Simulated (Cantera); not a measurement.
Roasting and sulfation: FeS + H2S + H2O

Feed: 1 mol FeS, 0.21 mol H2S, 0.047 mol H2O.

Method: chemical equilibrium by Gibbs-energy minimisation in Cantera with the NASA 1993 tables (ideal gas, pure condensed phases). Candidate condensed phases: Fe, FeO, Fe(OH)2, Fe(OH)3, FeS, FeSO4, FeS2, Fe2O3, Fe2(SO4)3, Fe3O4, H2O, H2SO4, S; 22 gas species. FeS: taken at fixed stoichiometry. Kinetics and transport are ignored.

**Question.** Map the stable condensed phases over T = 377, 452, 527, 602, 677, 752, 827, 902, 977, 1052, 1127, 1202, 1277, 1352 °C and P in Pa = 1000, 3500, 13000, 45000, 160000, 560000, 2000000.

**Answer.** 
```
T in °C \ P in Pa
            1000    3500   13000   45000  160000  560000 2000000
   1352        A       A       A       A       A       A       A
   1277        A       A       A       A       A       A       A
   1202        A       A       A       A       A       A       A
   1127        A       A       A       A       A       A       A
   1052        A       A       A       A       A       A       A
    977        A       A       A       A       A       A       A
    902        A       A       A       A       A       A       A
    827        A       A       A       A       A       A       A
    752        A       A       A       A       A       A       A
    677        A       A       A       A       A       A       B
    602        A       A       A       B       B       B       B
    527        B       B       B       B       B       B       B
    452        B       B       B       B       B       B       B
    377        B       B       B       B       B       B       B
```
A: FeS; B: FeS + FeS2.
